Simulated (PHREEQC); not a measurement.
# Polishing slurry liquid: speciation

Dissolve 0.067 mol/kgw HNO3 and 0.0034 mol/kgw Fe(NO3)3 at 25 °C. Closed to the air; pH follows from the charge balance.

Model: ion-association model, wateq4f.dat, run in PHREEQC.

Q: Give the saturation index SI = log(IAP/K) of Fe(OH)3(a) (Fe(OH)3), Goethite (FeOOH), Hematite (Fe2O3), before anything precipitates. Which could form?

A: Fe(OH)3(a) -4.35; Goethite +1.54; Hematite +5.09. Supersaturated: Goethite, Hematite. (pH 1.25.)
